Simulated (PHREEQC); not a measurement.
Sulfide liquor: an equilibrium model

A solution holds 2.2 mmol/kgw H2S, 4.3 mmol/kgw HCl and 22 mmol/kgw NaAsO2, at 25 °C. Closed to the air; pH follows from the charge balance.

The numbers come from PHREEQC with the ion-association model, wateq4f.dat.

This is a speciation only: nothing precipitates in the calculation.

Task: Predict the pH, ionic strength.

Result: pH 9.66; ionic strength 0.0220 mol/kgw.

Task: In which forms is S present?

Result: AsS(OH)(HS)- 98 %, HS- 1.6 % of the S.

Complexes and solids missing from the database can't appear. The polysulfide entries of wateq4f.dat were taken out for this run.
